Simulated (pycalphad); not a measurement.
## Effect of Si content in Mg-Al-Si-Mn

Source of the numbers: pycalphad with the COST 507 light-alloy database (1999); pressure 1 atm. The database dates from 1999; later assessments differ in places, in temperatures and in the compounds included. The system is extrapolated from its subsystems; higher-order compounds may be missing. Phase fractions are per mole of atoms. Diffusion is slow at the low end, where real alloys seldom reach equilibrium.

| alloy | liquidus (°C) | first solid | solidus (°C) | phases at 77 °C |
|---|---|---|---|---|
| Mg-8.3Al-3.37Si-1.29Mn (at.%) | 839 | MN5SI3 | 538 | HCP_A3 0.79, MG2SI 0.09, ALMNSI_ALPHA 0.07, ALMG_GAMMA 0.05 |
| Mg-8.3Al-10.1Si-1.29Mn (at.%) | 893 | MN5SI3 | 512 | HCP_A3 0.58, MG2SI 0.29, ALMNSI_ALPHA 0.07, ALMG_GAMMA 0.05 |
| Mg-8.3Al-13.47Si-1.29Mn (at.%) | ___ | MG2SI | ___ | ___ |
| Mg-8.3Al-20.2Si-1.29Mn (at.%) | 989 | MG2SI | 436 | MG2SI 0.60, HCP_A3 0.27, ALMNSI_ALPHA 0.07, ALMG_GAMMA 0.06 |

Question: Fill in the missing entries.

Answer: 
- Mg-8.3Al-13.47Si-1.29Mn (at.%), liquidus (°C): 914
- Mg-8.3Al-13.47Si-1.29Mn (at.%), solidus (°C): 492
- Mg-8.3Al-13.47Si-1.29Mn (at.%), phases at 77 °C: HCP_A3 0.48, MG2SI 0.39, ALMNSI_ALPHA 0.07, ALMG_GAMMA 0.05

Database names, with the compositions (at.%) that they take in these runs: MG2SI: Mg 67 Si 33; ALMG_GAMMA: Mg 59 Al 40; ALMNSI_ALPHA: Al 78 Mn 17 Si 4; MN5SI3: Mn 62 Si 38. HCP_A3 is hcp.
